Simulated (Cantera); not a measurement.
Charge: 1 mol PbO, 0.61 mol CO, 2.9 mol N2, 0.37 mol C, equilibrated at 1327 °C.

These are equilibrium values from Cantera (NASA tables, ideal gas, pure condensed phases), not measurements of a reactor. Candidate condensed phases: C, Pb, PbO, PbO2, Pb3O4; 27 gas species. Gases not in the tables: (PbO)n polymers. Kinetics and transport are ignored.

Which condensed phases are stable at each of these points (P (Pa)): 10, 100, 1000, 10000, 100000, 1000000?


| P (Pa) | condensed phases | Pb condensed (%) |
|---|---|---|
| 10 | gas only | 0.0 |
| 100 | gas only | 0.0 |
| 1000 | gas only | 0.0 |
| 10000 | gas only | 0.0 |
| 100000 | Pb(l) | 74.8 |
| 1000000 | Pb(l) | 97.6 |

From 10.0 Pa to 0.100 bar nothing is condensed. From 1.00 bar to 10.0 bar the condensed part is Pb(l).
